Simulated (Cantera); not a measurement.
A closed system holds: 1 mol Cu, 0.2 mol NH3, 0.42 mol CO, held at 0.390 bar.

Method: chemical equilibrium by Gibbs-energy minimisation in Cantera with the NASA 1993 tables (ideal gas, pure condensed phases). Candidate condensed phases: C, C6H6, C7H8, C8H18, Cu, CuO, Cu(OH)2, Cu2O, H2O; 139 gas species. The numbers say what is thermodynamically allowed, not how fast it happens.

x: gas mole fraction; n: condensed amount in mol.

```
T (°C)   x CO   x H2   x N2      x Cu         x H     x H2O  n C(graphite)  n Cu(s)  n Cu(l)
------  -----  -----  -----  --------  ----------  --------  -------------  -------  -------
1025    0.511  0.365  0.122   3.86e-7  (withheld)  0.000676       0.000621     1.00        0
1125    0.512  0.365  0.122   3.33e-6  (withheld)  0.000276        9.95e-5        0    1.000
1225    0.512  0.366  0.122   2.04e-5  (withheld)  0.000173              0        0    1.000
1325    0.512  0.366  0.122   9.90e-5  (withheld)  0.000153              0        0    1.000
1425    0.512  0.365  0.122  0.000397  (withheld)  0.000147              0        0    1.000
1525    0.511  0.365  0.122   0.00136  (withheld)  0.000146              0        0    0.999
1625    0.510  0.364  0.121   0.00406  (withheld)  0.000146              0        0    0.997
1725    0.506  0.361  0.120    0.0108  (withheld)  0.000145              0        0    0.991
```

**Question.** Fill in the missing entries.

**Answer.** 
- 1025, x H: 1.04e-6
- 1125, x H: 4.58e-6
- 1225, x H: 1.66e-5
- 1325, x H: 5.15e-5
- 1425, x H: 0.000140
- 1525, x H: 0.000341
- 1625, x H: 0.000755
- 1725, x H: 0.00154
